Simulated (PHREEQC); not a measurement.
Part of a PHREEQC output (ion-association model, phreeqc.dat) (species under 1e-09 mol/kgw left out):

```
Initial solution 1.

-----------------------------Solution composition------------------------------

	Elements           Molality       Moles

	Mg                2.200e-02   2.200e-02
	S(6)              2.200e-02   2.200e-02

----------------------------Description of solution----------------------------

                                       pH  =   6.837      Charge balance
                                       pe  =   4.000
    Specific Conductance (µS/cm,  25°C)  = 2653
                        Density (g/cm³)  =   0.99971
                               Volume (L)  =   1.00294
                        Activity of water  =   0.999
                 Ionic strength (mol/kgw)  =   5.287e-02
                       Mass of water (kg)  =   1.000e+00
                 Total alkalinity (eq/kg)  =   6.255e-16
                       Temperature (°C)  =  25.00
                  Electrical balance (eq)  =   1.234e-10
 Percent error, 100*(Cat-|An|)/(Cat+|An|)  =   0.00
                               Iterations  =   5
                                  Total H  = 1.110124e+02
                                  Total O  = 5.559422e+01

----------------------------Distribution of species----------------------------

                                               Log       Log       Log    mole V
   Species          Molality    Activity  Molality  Activity     Gamma  cm³/mol

   H+              1.709e-07   1.455e-07    -6.767    -6.837    -0.070      0.00
   OH-             8.606e-08   6.951e-08    -7.065    -7.158    -0.093     -3.86
   H2O             5.551e+01   9.994e-01     1.744    -0.000     0.000     18.07
Mg            2.200e-02
   Mg+2            1.322e-02   6.314e-03    -1.879    -2.200    -0.321    -21.30
   MgSO4           8.782e-03   8.889e-03    -2.056    -2.051     0.005      5.84
   MgOH+           1.887e-07   1.574e-07    -6.724    -6.803    -0.079     (0)
S(6)          2.200e-02
   SO4-2           1.322e-02   6.006e-03    -1.879    -2.221    -0.343     15.26
   MgSO4           8.782e-03   8.889e-03    -2.056    -2.051     0.005      5.84
   HSO4-           1.039e-07   8.497e-08    -6.983    -7.071    -0.087     40.46

------------------------------Saturation indices-------------------------------

  Phase               SI** log IAP   log K(298 K,   1 atm)

  H2(g)           -21.72    -24.82   -3.10  H2
  H2O(g)           -1.50     -0.00    1.50  H2O
  O2(g)           -39.84    -42.73   -2.89  O2

**For a gas, SI = log10(fugacity). Fugacity = pressure * phi / 1 atm.
  For ideal gases, phi = 1.
```

What share of the Mg does its main species hold, and what mean charge does dissolved Mg carry?

Mg+2 holds 60 % of the Mg; over all its species the charge per Mg is 1.20.

Precipitation was switched off in this run. Rows of some solids may be left out of the saturation table. The pe isn't typed and stays at its default of 4, so the indices of metals, sulfur and redox gases mean little.
